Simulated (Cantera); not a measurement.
## Reactions in the system Hg-N-O

Cantera with NASA thermochemical tables; ideal gases at 1 bar, condensed phases pure. Values are per mole of reaction as written; species without (g) are pure solids or liquids, kept so even where they would boil at 1 bar.

N2O(g) + HgO = Hg + 2 NO(g)

```csv
T (K),ΔH° (kJ),ΔS° (J/K),ΔG° (kJ),log10 K
350,191.9,207.6,119.2,-17.79
400,191.8,207.4,108.8,-14.21
450,191.5,206.8,98.4,-11.43
500,191.1,205.9,88.1,-9.21
550,190.6,205.0,77.9,-7.39
600,190.0,203.9,67.6,-5.89
650,189.3,202.8,57.5,-4.62
700,188.5,201.7,47.3,-3.53
750,187.7,200.6,37.3,-2.60
800,186.9,199.5,27.3,-1.78
```
